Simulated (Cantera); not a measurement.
Cantera run, input and output.

```python
import numpy as np
import cantera as ct

gas = ct.Solution("gri30.yaml")
gas.TPX = 648, 13332, {'C2H4': 1, 'O2': 3.45, 'N2': 11.7}
flame = ct.FreeFlame(gas, width=0.16)
flame.set_refine_criteria(ratio=3, slope=0.08, curve=0.16)
flame.transport_model = "mixture-averaged"
flame.solve(loglevel=0, auto=True)
z, T = flame.grid, flame.T
thick = (T[-1] - T[0]) / np.gradient(T, z).max()
show = ['C2H4', 'O2', 'H2O', 'N2O', 'C2H6', 'HO2']
print(f"laminar burning velocity  {flame.velocity[0] * 100:.3f} cm/s")
print(f"burnt temperature         {T[-1]:.1f} K")
print(f"thermal thickness         {thick * 1e3:.4f} mm")
print(f"grid points               {len(z)}")
z0 = z[flame.heat_release_rate.argmax()]
print(f"{'z/mm':>9s}{'T/K':>9s}{'u/(m/s)':>9s}" + "".join(f"{s:>11s}" for s in show))
rows = []
for k in (-3, -2, -1.5, -1, -0.5, -0.25, 0, 0.25, 0.5, 1, 2, 4, 8):
    zz = z0 + k * thick
    rows.append([k * thick, np.interp(zz, z, T), np.interp(zz, z, flame.velocity),
                 *(np.interp(zz, z, flame.X[gas.species_index(s)]) for s in show)])
    print(f"{rows[-1][0] * 1e3:9.3f}{rows[-1][1]:9.1f}{rows[-1][2]:9.3f}" + "".join(f"{x:11.3e}" for x in rows[-1][3:]))
```

Result:

```
laminar burning velocity  362.627 cm/s
burnt temperature         2401.3 K
thermal thickness         1.5939 mm
grid points               179
     z/mm      T/K  u/(m/s)       C2H4         O2        H2O        N2O       C2H6        HO2
   -4.782    648.0    3.627  6.191e-02  2.136e-01  6.719e-07  9.305e-17  2.808e-10  7.727e-08
   -3.188    648.1    3.629  6.189e-02  2.135e-01  1.201e-05  3.339e-15  1.078e-08  1.749e-06
   -2.391    648.6    3.634  6.183e-02  2.133e-01  7.927e-05  3.961e-14  1.326e-07  1.255e-05
   -1.594    656.3    3.686  6.146e-02  2.121e-01  8.868e-04  1.164e-12  3.812e-06  1.136e-04
   -0.797    863.1    4.920  5.301e-02  1.938e-01  1.683e-02  1.629e-10  1.587e-04  5.394e-04
   -0.398   1243.5    7.228  3.311e-02  1.570e-01  4.408e-02  1.285e-09  1.230e-04  7.231e-04
    0.000   1644.2    9.744  9.705e-03  1.124e-01  7.267e-02  5.465e-09  1.565e-05  3.421e-04
    0.398   1857.6   11.114  1.015e-03  8.188e-02  8.901e-02  1.179e-08  3.079e-07  6.033e-05
    0.797   1911.7   11.457  4.328e-05  6.726e-02  9.434e-02  1.746e-08  1.351e-09  6.488e-06
    1.594   1934.6   11.561  4.018e-08  5.708e-02  9.339e-02  2.210e-08  2.941e-14  1.738e-06
    3.188   1957.7   11.648  1.581e-12  5.150e-02  8.935e-02  2.158e-08  3.674e-19  1.552e-06
    6.375   1983.0   11.764  8.395e-18  4.917e-02  8.829e-02  2.124e-08  1.749e-24  1.445e-06
   12.751   2019.1   11.944  1.881e-23  4.827e-02  8.973e-02  2.231e-08  3.452e-30  1.353e-06
```

Computed with Cantera and GRI-Mech 3.0 (53 species, 325 reactions). GRI-Mech 3.0 was tuned for natural gas; its chemistry of ethylene as a main component is partial and can be far from experiment. Burning velocities carry a grid error of a few per cent, more on coarse grids.
